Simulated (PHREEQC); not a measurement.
Part of a PHREEQC output (ion-association model, wateq4f.dat) (species under 1e-09 mol/kgw left out):

```
Initial solution 1.

-----------------------------Solution composition------------------------------

	Elements           Molality       Moles

	Al                7.800e-04   7.800e-04
	B                 9.300e-04   9.300e-04
	C(4)              1.500e-01   1.500e-01
	K                 3.000e-01   3.000e-01
	N(5)              2.340e-03   2.340e-03

----------------------------Description of solution----------------------------

                                       pH  =  10.664      Charge balance
                                       pe  =   4.000
                        Activity of water  =   0.992
                 Ionic strength (mol/kgw)  =   4.371e-01
                       Mass of water (kg)  =   1.000e+00
                 Total alkalinity (eq/kg)  =   3.000e-01
                       Total CO2 (mol/kg)  =   1.500e-01
                       Temperature (°C)  =  65.00
                  Electrical balance (eq)  =  -6.414e-14
 Percent error, 100*(Cat-|An|)/(Cat+|An|)  =  -0.00
                               Iterations  =  10
                                  Total H  = 1.110391e+02
                                  Total O  = 5.597798e+01

----------------------------Distribution of species----------------------------

                                               Log       Log       Log    mole V
   Species          Molality    Activity  Molality  Activity     Gamma  cm³/mol

   OH-             8.831e-03   5.503e-03    -2.054    -2.259    -0.205     (0)
   H2O             5.551e+01   9.921e-01     1.744    -0.003     0.000     18.37
Al            7.800e-04
   Al(OH)4-        7.800e-04   5.122e-04    -3.108    -3.291    -0.183     (0)
   Al(OH)3         2.127e-09   2.352e-09    -8.672    -8.629     0.044     (0)
B             9.300e-04
   H2BO3-          9.204e-04   5.361e-04    -3.036    -3.271    -0.235     (0)
   H3BO3           9.604e-06   1.062e-05    -5.018    -4.974     0.044     (0)
C(4)          1.500e-01
   CO3-2           1.371e-01   2.971e-02    -0.863    -1.527    -0.664     (0)
   HCO3-           1.287e-02   8.781e-03    -1.890    -2.056    -0.166     (0)
   CO2             3.448e-07   3.813e-07    -6.462    -6.419     0.044     (0)
K             3.000e-01
   K+              3.000e-01   1.898e-01    -0.523    -0.722    -0.199     (0)
N(5)          2.340e-03
   NO3-            2.340e-03   1.413e-03    -2.631    -2.850    -0.219     (0)

------------------------------Saturation indices-------------------------------

  Phase               SI** log IAP   log K(338 K,   1 atm)

  Al(OH)3(a)       -3.41      5.10    8.50  Al(OH)3
  Boehmite         -1.04      5.10    6.14  AlOOH
  CO2(g)           -4.60     -6.42   -1.82  CO2
  Diaspore          0.36      5.10    4.74  AlOOH
  Gibbsite         -1.04      5.10    6.13  Al(OH)3
  H2(g)           -29.33    -32.63   -3.30  H2
  H2O(g)           -0.60     -0.00    0.60  H2O
  O2(g)           -12.67    -15.75   -3.08  O2

**For a gas, SI = log10(fugacity). Fugacity = pressure * phi / 1 atm.
  For ideal gases, phi = 1.
```

Task: What share of the C does its main species hold, and what mean charge does dissolved C carry?

Result: CO3-2 holds 91 % of the C; over all its species the charge per C is -1.91.

No solid was allowed to form. Species that the database lacks are ignored. Away from 25 °C the constants follow the database's enthalpies or fits; those with neither stay at their 25 °C values. Rows of some solids may be left out of the saturation table. The pe isn't typed and stays at its default of 4, so the indices of metals, sulfur and redox gases mean little. Solids whose constants lack an enthalpy keep their 25 °C log K in the table.
